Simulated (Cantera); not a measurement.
**Equilibrium for titanium nitride, carbide and oxide coatings: Ti(OiPr)4 + NH3 + N2**

A closed system holds: 1 mol Ti(OiPr)4, 2.7 mol NH3, 99 mol N2, held at 1.80 mbar.

Cantera equilibrium calculation (NASA polynomials, part measured and part estimated; ideal gas, pure solids and liquids). Candidate condensed phases: C, C6H6, C7H8, C8H18, H2O, Ti, TiC, TiN, TiO, TiO2, Ti2O3, Ti3O5, Ti4O7; 139 gas species. The feed counts by its element totals alone. TiN, TiC: taken at fixed stoichiometry. Condensed phases not in the tables: solid solutions among these carbides, nitrides and lower oxides. The numbers say what is thermodynamically allowed, not how fast it happens.

```
T (°C)   x N2   x H2    x CO       x H     x HCN    x HNC  x C2H2 (acetylene)      x CN  n C(graphite)  n TiN(s)  n TiC(s)
------  -----  -----  ------  --------  --------  -------  ------------------  --------  -------------  --------  --------
1077    0.819  0.148  0.0328   2.16e-5  0.000113  1.11e-6             1.83e-7  3.94e-11           7.99      1.00         0
1127    0.819  0.148  0.0328   4.41e-5  0.000173  2.06e-6             3.73e-7  1.59e-10           7.98      1.00         0
1177    0.820  0.147  0.0327   8.56e-5  0.000255  3.64e-6             7.18e-7  5.80e-10           6.97         0      1.00
1227    0.820  0.147  0.0327  0.000159  0.000367  6.20e-6             1.33e-6   1.94e-9           6.95         0      1.00
1277    0.819  0.147  0.0327  0.000285  0.000516  1.02e-5             2.36e-6   6.01e-9           6.93         0      1.00
1327    0.819  0.147  0.0327  0.000491  0.000710  1.62e-5             4.04e-6   1.73e-8           6.91         0      1.00
1377    0.819  0.146  0.0327  0.000820  0.000957  2.51e-5             6.68e-6   4.68e-8           6.88         0      1.00
1427    0.819  0.146  0.0327   0.00133   0.00127  3.79e-5             1.07e-5   1.19e-7           6.84         0      1.00
1477    0.818  0.145  0.0326   0.00209   0.00165  5.57e-5             1.67e-5   2.87e-7           6.79         0      1.00
```
x: gas mole fraction; n: condensed amount in mol.

From 1077 °C to 1127 °C the condensed part is C(graphite) + TiN(s). From 1177 °C to 1477 °C the condensed part is C(graphite) + TiC(s).
